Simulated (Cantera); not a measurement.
Cantera run, input and output.

```python
import numpy as np
import cantera as ct

gas = ct.Solution("gri30.yaml")
gas.TPX = 600, 160000, {'C2H6': 1, 'O2': 2.5, 'N2': 9.4}
flame = ct.FreeFlame(gas, width=0.029)
flame.set_refine_criteria(ratio=3, slope=0.08, curve=0.16)
flame.transport_model = "unity-Lewis-number"
flame.solve(loglevel=0, auto=True)
z, T = flame.grid, flame.T
thick = (T[-1] - T[0]) / np.gradient(T, z).max()
show = ['C2H6', 'O2', 'C2H4', 'CH4', 'N2O', 'HO2']
print(f"laminar burning velocity  {flame.velocity[0] * 100:.3f} cm/s")
print(f"burnt temperature         {T[-1]:.1f} K")
print(f"thermal thickness         {thick * 1e3:.4f} mm")
print(f"grid points               {len(z)}")
z0 = z[flame.heat_release_rate.argmax()]
print(f"{'z/mm':>9s}{'T/K':>9s}{'u/(m/s)':>9s}" + "".join(f"{s:>11s}" for s in show))
rows = []
for k in (-3, -2, -1.5, -1, -0.5, -0.25, 0, 0.25, 0.5, 1, 2, 4, 8):
    zz = z0 + k * thick
    rows.append([k * thick, np.interp(zz, z, T), np.interp(zz, z, flame.velocity),
                 *(np.interp(zz, z, flame.X[gas.species_index(s)]) for s in show)])
    print(f"{rows[-1][0] * 1e3:9.3f}{rows[-1][1]:9.1f}{rows[-1][2]:9.3f}" + "".join(f"{x:11.3e}" for x in rows[-1][3:]))
```

Result:

```
laminar burning velocity  65.689 cm/s
burnt temperature         2245.7 K
thermal thickness         0.2918 mm
grid points               151
     z/mm      T/K  u/(m/s)       C2H6         O2       C2H4        CH4        N2O        HO2
   -0.875    600.8    0.658  7.746e-02  1.937e-01  9.374e-06  3.717e-06  3.674e-11  4.801e-07
   -0.584    606.5    0.664  7.707e-02  1.930e-01  7.656e-05  3.036e-05  2.998e-10  3.983e-06
   -0.438    626.7    0.688  7.565e-02  1.904e-01  3.157e-04  1.252e-04  1.234e-09  1.707e-05
   -0.292    735.9    0.815  6.792e-02  1.763e-01  1.623e-03  6.440e-04  6.310e-09  1.009e-04
   -0.146   1191.3    1.376  3.493e-02  1.161e-01  6.660e-03  2.869e-03  2.752e-08  3.454e-04
   -0.073   1583.4    1.897  1.025e-02  6.565e-02  7.234e-03  4.208e-03  4.331e-08  1.670e-04
    0.000   1939.7    2.385  2.863e-04  2.279e-02  1.529e-03  1.960e-03  4.712e-08  2.872e-05
    0.073   2088.2    2.579  4.612e-07  5.786e-03  3.879e-05  2.087e-04  3.898e-08  3.246e-06
    0.146   2127.3    2.626  1.392e-09  1.939e-03  5.042e-07  1.834e-05  3.157e-08  1.066e-06
    0.292   2155.2    2.656  5.722e-13  7.923e-04  9.270e-10  3.746e-07  2.284e-08  5.261e-07
    0.584   2183.3    2.685  6.469e-17  4.343e-04  4.786e-12  2.488e-09  1.684e-08  3.036e-07
    1.167   2209.7    2.711  6.511e-20  2.002e-04  9.198e-15  7.016e-12  1.287e-08  1.404e-07
    2.334   2229.2    2.731  7.106e-23  7.582e-05  1.181e-17  6.866e-13  1.019e-08  4.960e-08
```

Computed with Cantera and GRI-Mech 3.0 (53 species, 325 reactions). Unity Lewis numbers drop preferential diffusion, which matters most where H2 and H carry the flame. Burning velocities carry a grid error of a few per cent, more on coarse grids.
